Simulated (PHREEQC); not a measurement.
PHREEQC input (ion-association model, wateq4f.dat):

```
SOLUTION 1
  temp 25
  units mmol/kgw
  pH 7 charge
  F 36.6
  Si 0.1
  N(-3) 0.2
  S(6) 12
END
```

Output:

```
Initial solution 1.

-----------------------------Solution composition------------------------------

	Elements           Molality       Moles

	F                 3.660e-02   3.660e-02
	N(-3)             2.000e-04   2.000e-04
	S(6)              1.200e-02   1.200e-02
	Si                1.000e-04   1.000e-04

----------------------------Description of solution----------------------------

                                       pH  =   1.769      Charge balance
                                       pe  =   4.000
                        Activity of water  =   0.999
                 Ionic strength (mol/kgw)  =   2.546e-02
                       Mass of water (kg)  =   1.000e+00
                 Total alkalinity (eq/kg)  =  -6.040e-02
                       Temperature (°C)  =  25.00
                  Electrical balance (eq)  =   7.102e-18
 Percent error, 100*(Cat-|An|)/(Cat+|An|)  =   0.00
                               Iterations  =  12
                                  Total H  = 1.110732e+02
                                  Total O  = 5.555422e+01

----------------------------Distribution of species----------------------------

                                               Log       Log       Log    mole V
   Species          Molality    Activity  Molality  Activity     Gamma  cm³/mol

   H+              1.935e-02   1.704e-02    -1.713    -1.769    -0.055      0.00
   OH-             6.876e-13   5.869e-13   -12.163   -12.231    -0.069     (0)
   H2O             5.551e+01   9.989e-01     1.744    -0.000     0.000     18.07
F             3.660e-02
   HF              2.969e-02   2.987e-02    -1.527    -1.525     0.003     (0)
   H2F2            2.311e-03   2.325e-03    -2.636    -2.634     0.003     (0)
   F-              1.370e-03   1.169e-03    -2.863    -2.932    -0.069     (0)
   HF2-            1.570e-04   1.340e-04    -3.804    -3.873    -0.069     (0)
   SiF6-2          1.000e-04   5.522e-05    -4.000    -4.258    -0.258     (0)
H(0)          4.086e-15
   H2              2.043e-15   2.055e-15   -14.690   -14.687     0.003     (0)
N(-3)         2.000e-04
   NH4+            1.921e-04   1.649e-04    -3.716    -3.783    -0.066     (0)
   NH4SO4-         7.896e-06   6.807e-06    -5.103    -5.167    -0.064     (0)
   NH3             5.516e-12   5.516e-12   -11.258   -11.258     0.000     (0)
O(0)          0.000e+00
   O2              0.000e+00   0.000e+00   -63.009   -63.007     0.003     (0)
S(6)          1.200e-02
   HSO4-           6.176e-03   5.307e-03    -2.209    -2.275    -0.066     (0)
   SO4-2           5.816e-03   3.204e-03    -2.235    -2.494    -0.259     (0)
   NH4SO4-         7.896e-06   6.807e-06    -5.103    -5.167    -0.064     (0)
Si            1.000e-04
   SiF6-2          1.000e-04   5.522e-05    -4.000    -4.258    -0.258     (0)
   H4SiO4          1.680e-10   1.689e-10    -9.775    -9.772     0.003     (0)
   H3SiO4-         1.707e-18   1.462e-18   -17.768   -17.835    -0.067     (0)
   H2SiO4-2        1.047e-29   5.838e-30   -28.980   -29.234    -0.254     (0)

------------------------------Saturation indices-------------------------------

  Phase               SI** log IAP   log K(298 K,   1 atm)

  Chalcedony       -6.22     -9.77   -3.55  SiO2
  Cristobalite     -6.18     -9.77   -3.59  SiO2
  H2(g)           -11.54    -14.69   -3.15  H2
  H2O(g)           -1.51     -0.00    1.51  H2O
  NH3(g)          -13.03    -11.26    1.77  NH3
  O2(g)           -60.11    -63.01   -2.89  O2
  Quartz           -5.79     -9.77   -3.98  SiO2
  Silicagel        -6.75     -9.77   -3.02  SiO2
  SiO2(a)          -7.06     -9.77   -2.71  SiO2

**For a gas, SI = log10(fugacity). Fugacity = pressure * phi / 1 atm.
  For ideal gases, phi = 1.
```

This is a speciation only: nothing precipitates in the calculation. wateq4f.dat counts part of the HF as a dimer, H2F2, which phreeqc.dat doesn't know; its constant is uncertain. SiF6-2 is the database's only silicon fluoride. Rows of some solids may be left out of the saturation table. The pe isn't typed and stays at its default of 4, so the indices of metals, sulfur and redox gases mean little.
